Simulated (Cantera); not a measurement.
# Stirred combustor or abatement burner

A perfectly stirred reactor is fed with C2H6 : O2 : N2 = 1 : 3.18 : 12 (molar parts), equivalence ratio 1.1, at 0.780 bar; it is adiabatic with a 423 K inlet, and is followed from long to short residence time, starting on the burning branch (τ in s: 0.029, 0.016, 0.0087, 0.0048, 0.0026, 0.0014, 0.00077, 0.00042, 0.00023, 0.00012, 6.8e-05).

Computed with Cantera and GRI-Mech 3.0 (53 species, 325 reactions).

| τ (s) | T (K) | x C2H6 | x O2 | x CO2 | x H | x H2O | x HCO | x HCN |
|---|---|---|---|---|---|---|---|---|
| 0.029 | 2253 | 7.32e-7 | 0.00408 | 0.0811 | 0.00268 | 0.158 | 1.39e-7 | 1.03e-6 |
| 0.016 | 2229 | 1.27e-6 | 0.00511 | 0.0795 | 0.00334 | 0.157 | 2.37e-7 | 1.17e-6 |
| 0.0087 | 2200 | 2.22e-6 | 0.00635 | 0.0777 | 0.00420 | 0.155 | 4.15e-7 | 1.30e-6 |
| 0.0048 | 2167 | 3.81e-6 | 0.00771 | 0.0757 | 0.00525 | 0.152 | 7.20e-7 | 1.44e-6 |
| 0.0026 | 2131 | 6.62e-6 | 0.00920 | 0.0736 | 0.00650 | 0.150 | 1.28e-6 | 1.62e-6 |
| 0.0014 | 2093 | 1.16e-5 | 0.0108 | 0.0715 | 0.00788 | 0.147 | 2.30e-6 | 1.90e-6 |
| 0.00077 | 2056 | 2.04e-5 | 0.0125 | 0.0692 | 0.00917 | 0.145 | 4.09e-6 | 2.35e-6 |
| 0.00042 | 2019 | 3.70e-5 | 0.0144 | 0.0664 | 0.0102 | 0.143 | 7.38e-6 | 3.12e-6 |
| 0.00023 | 1981 | 7.04e-5 | 0.0171 | 0.0626 | 0.0107 | 0.141 | 1.35e-5 | 4.51e-6 |
| 0.00012 | 1927 | 0.000162 | 0.0224 | 0.0550 | 0.00996 | 0.140 | 2.70e-5 | 7.65e-6 |
| 6.8e-5 | 423 | 0.0618 | 0.197 | <1e-12 | <1e-12 | <1e-12 | <1e-12 | <1e-12 |
x: mole fraction; the columns are a selection and need not sum to one.
